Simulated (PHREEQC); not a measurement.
Part of a PHREEQC output (ion-association model, phreeqc.dat) (species under 1e-09 mol/kgw left out):

```
Initial solution 1.

-----------------------------Solution composition------------------------------

	Elements           Molality       Moles

	Cl                3.400e-02   3.400e-02
	Mg                1.700e-02   1.700e-02
	Na                2.200e-01   2.200e-01
	S(6)              1.100e-01   1.100e-01

----------------------------Description of solution----------------------------

                                       pH  =   7.091      Charge balance
                                       pe  =   4.000
    Specific Conductance (µS/cm,  25°C)  = 17652
                        Density (g/cm³)  =   1.01215
                               Volume (L)  =   1.00503
                        Activity of water  =   0.994
                 Ionic strength (mol/kgw)  =   3.010e-01
                       Mass of water (kg)  =   1.000e+00
                 Total alkalinity (eq/kg)  =   3.703e-17
                       Temperature (°C)  =  25.00
                  Electrical balance (eq)  =   2.130e-12
 Percent error, 100*(Cat-|An|)/(Cat+|An|)  =   0.00
                               Iterations  =   7
                                  Total H  = 1.110124e+02
                                  Total O  = 5.594622e+01

----------------------------Distribution of species----------------------------

                                               Log       Log       Log    mole V
   Species          Molality    Activity  Molality  Activity     Gamma  cm³/mol

   OH-             1.842e-07   1.241e-07    -6.735    -6.906    -0.172     -3.29
   H+              1.037e-07   8.109e-08    -6.984    -7.091    -0.107      0.00
   H2O             5.551e+01   9.940e-01     1.744    -0.003     0.000     18.07
Cl            3.400e-02
   Cl-             3.400e-02   2.330e-02    -1.469    -1.633    -0.164     18.55
Mg            1.700e-02
   MgSO4           9.854e-03   1.056e-02    -2.006    -1.976     0.030      5.84
   Mg+2            7.146e-03   2.250e-03    -2.146    -2.648    -0.502    -20.77
   MgOH+           1.347e-07   1.001e-07    -6.871    -6.999    -0.129     (0)
Na            2.200e-01
   Na+             1.997e-01   1.458e-01    -0.700    -0.836    -0.137     -0.81
   NaSO4-          2.029e-02   1.463e-02    -1.693    -1.835    -0.142     18.53
S(6)          1.100e-01
   SO4-2           7.986e-02   2.002e-02    -1.098    -1.698    -0.601     16.46
   NaSO4-          2.029e-02   1.463e-02    -1.693    -1.835    -0.142     18.53
   MgSO4           9.854e-03   1.056e-02    -2.006    -1.976     0.030      5.84
   HSO4-           2.152e-07   1.579e-07    -6.667    -6.802    -0.135     40.74

------------------------------Saturation indices-------------------------------

  Phase               SI** log IAP   log K(298 K,   1 atm)

  H2(g)           -22.23    -25.33   -3.10  H2
  H2O(g)           -1.51     -0.00    1.50  H2O
  Halite           -4.04     -2.47    1.57  NaCl
  O2(g)           -38.83    -41.72   -2.89  O2

**For a gas, SI = log10(fugacity). Fugacity = pressure * phi / 1 atm.
  For ideal gases, phi = 1.
```

Task: What share of the Na does its main species hold, and what mean charge does dissolved Na carry?

Result: Na+ holds 91 % of the Na; over all its species the charge per Na is 0.82.

No solid was allowed to form. Rows of some solids may be left out of the saturation table. The pe isn't typed and stays at its default of 4, so the indices of metals, sulfur and redox gases mean little.
